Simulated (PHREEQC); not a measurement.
0.11 mol of Quartz (SiO2) reacts with 1 kg of water at 25 °C by the database's rate law, with 0.43 m² per mol, salt factor 1. O2 is buffered at 0.21 atm. No CO2 enters from the air. No other solid was allowed to form.

Base run: PHREEQC, ion-association model, phreeqc.dat. Each further column changes one thing. The table gives dissolved Si (mol/kgw).

| time (s) | base | surface area ten times larger | temperature from 25 to 40 °C |
|---|---|---|---|
| 1000 | 9.61e-13 | 9.61e-12 | 5.47e-12 |
| 2510 | 2.41e-12 | 2.41e-11 | 1.37e-11 |
| 3980 | 3.83e-12 | 3.83e-11 | 2.18e-11 |
| 10000 | 9.61e-12 | 9.61e-11 | 5.47e-11 |
| 25100 | 2.41e-11 | 2.41e-10 | 1.37e-10 |
| 39800 | 3.83e-11 | 3.83e-10 | 2.18e-10 |
| 100000 | 9.61e-11 | 9.61e-10 | 5.47e-10 |
| 251000 | 2.41e-10 | 2.41e-9 | 1.37e-9 |
| 398000 | 3.83e-10 | 3.83e-9 | 2.18e-9 |
| 1000000 | 9.61e-10 | 9.61e-9 | 5.47e-9 |

 Constants without temperature data keep their 25 °C values here.
